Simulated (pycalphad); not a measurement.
An equivalent pycalphad script:

```python
from pycalphad import Database, equilibrium, calculate, variables as v
import numpy as np
db = Database('COST507.tdb')
comps = ['SI', 'TI', 'VA']
phases = ['BCC_A2', 'DIAMOND_A4', 'HCP_A3', 'LIQUID', 'SI2TI', 'SI3TI5', 'SI4TI5', 'SITI', 'SITI3']
eq = equilibrium(db, comps, phases, {v.X('TI'): 0.804, v.T: np.arange(2600, 499, -40), v.P: 101325, v.N: 1}, output=['HM', 'SM'])
```

CALPHAD calculation (pycalphad, COST 507 light-alloy database (1999)), 1 atm. The database dates from 1999; later assessments differ in places, in temperatures and in the compounds included. Phase fractions are per mole of atoms. Diffusion is slow at the low end, where real alloys seldom reach equilibrium.

Results at three of the temperatures:

```
T = 1760.00 K, P = 101325 Pa, N = 1 mol of atoms
G = -137029 J/mol, H = 24085 J/mol, S = 91.54 J/(mol K)  (SER reference)
chemical potentials (J/mol): Si -258459, Ti -107427
phase             fraction      x(Si)      x(Ti)
LIQUID              0.8312     0.1623     0.8377
SI3TI5              0.1688     0.3618     0.6382
```

```
T = 1320.00 K, P = 101325 Pa, N = 1 mol of atoms
G = -101811 J/mol, H = -7790 J/mol, S = 71.23 J/(mol K)  (SER reference)
chemical potentials (J/mol): Si -240226, Ti -68068
phase             fraction      x(Si)      x(Ti)
SITI3               0.7602     0.2500     0.7500
BCC_A2              0.2398     0.0248     0.9752
```

```
T = 600.00 K, P = 101325 Pa, N = 1 mol of atoms
G = -58873 J/mol, H = -31226 J/mol, S = 46.08 J/(mol K)  (SER reference)
chemical potentials (J/mol): Si -211886, Ti -21571
phase             fraction      x(Si)      x(Ti)
SITI3               0.7815     0.2500     0.7500
HCP_A3              0.2185     0.0029     0.9971
```

Changes of the phase set, refined by bisection:

| T (°C) | phases above | phases below |
|---|---|---|
| 1643.4 | LIQUID | LIQUID + SI3TI5 |
| 1340 ± 1 | LIQUID + SI3TI5 | BCC_A2 + SI3TI5 |
| 1170.1 | BCC_A2 + SI3TI5 | BCC_A2 + SITI3 |
| 866.3 | BCC_A2 + SITI3 | HCP_A3 + SITI3 |

Database names, with the compositions (at.%) that they take in these runs: SI3TI5: Ti 63 Si 36; SITI3: Ti 75 Si 25. BCC_A2 is bcc; HCP_A3 is hcp.
